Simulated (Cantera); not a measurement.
Cantera run, input and output.

```python
import numpy as np
import cantera as ct

gas = ct.Solution("gri30.yaml")
gas.TP = 300, 62000
flame = ct.CounterflowDiffusionFlame(gas, width=0.02)
flame.fuel_inlet.X, flame.fuel_inlet.T = {'C2H6': 1}, 475
flame.oxidizer_inlet.X, flame.oxidizer_inlet.T = {'O2': 0.25, 'N2': 0.75}, 525
flame.set_refine_criteria(ratio=3, slope=0.12, curve=0.24, prune=0.03)
show = ['OH', 'H', 'NO', 'CO', 'C2H2']

rows = []
print(f"{'mdot':>8s}{'a_max':>10s}{'a_mean':>10s}{'Tmax/K':>9s}" + "".join(f"{s:>11s}" for s in show) + "   (peak mole fractions)")
for i, mdot in enumerate([0.15, 0.23, 0.34, 0.5, 0.73, 1.1, 1.6, 2.4, 3.5]):  # kg/m2/s on the oxidiser side
    flame.oxidizer_inlet.mdot, flame.fuel_inlet.mdot = mdot, 1.2 * mdot
    flame.solve(loglevel=0, auto=(i == 0))
    if flame.T.max() < max(475, 525) + 100:
        print(f"{mdot:8.3g}  no burning solution found from the previous one")
        break
    dT = np.abs(np.gradient(flame.T, flame.grid))
    rows.append([flame.strain_rate("max"), flame.strain_rate("mean"), flame.T.max(),
                 *(flame.X[gas.species_index(s)].max() for s in show), max(dT[0], dT[-1]) / dT.max()])
    print(f"{mdot:8.3g}{rows[-1][0]:10.1f}{rows[-1][1]:10.1f}{rows[-1][2]:9.1f}" + "".join(f"{x:11.3e}" for x in rows[-1][3:-1]))
```

It prints:

```
    mdot     a_max    a_mean   Tmax/K         OH          H         NO         CO       C2H2   (peak mole fractions)
    0.15     245.3      37.3   2204.5  1.282e-02  7.948e-03  3.772e-04  9.226e-02  4.997e-02
    0.23     357.7      57.1   2177.1  1.257e-02  8.474e-03  3.375e-04  9.064e-02  4.791e-02
    0.34     506.7      84.5   2157.4  1.242e-02  8.985e-03  3.056e-04  8.953e-02  4.618e-02
     0.5     714.1     124.2   2133.2  1.207e-02  9.400e-03  2.686e-04  8.824e-02  4.390e-02
    0.73    1001.6     181.4   2109.9  1.170e-02  9.752e-03  2.311e-04  8.733e-02  4.147e-02
     1.1    1446.3     273.3   2082.5  1.117e-02  1.001e-02  1.880e-04  8.684e-02  3.840e-02
     1.6    2022.4     397.5   2051.5  1.049e-02  1.004e-02  1.458e-04  8.690e-02  3.484e-02
     2.4    2905.5     596.3   2008.7  9.481e-03  9.747e-03  9.946e-05  8.791e-02  2.985e-02
     3.5    4061.9     869.6   1952.1  8.116e-03  8.896e-03  5.698e-05  8.975e-02  2.353e-02
```

Computed with Cantera and GRI-Mech 3.0 (53 species, 325 reactions). GRI-Mech 3.0 has no aromatics or soot, which form on the fuel side of real flames. The maximum strain rate includes the flame's own expansion and is several times the mean.
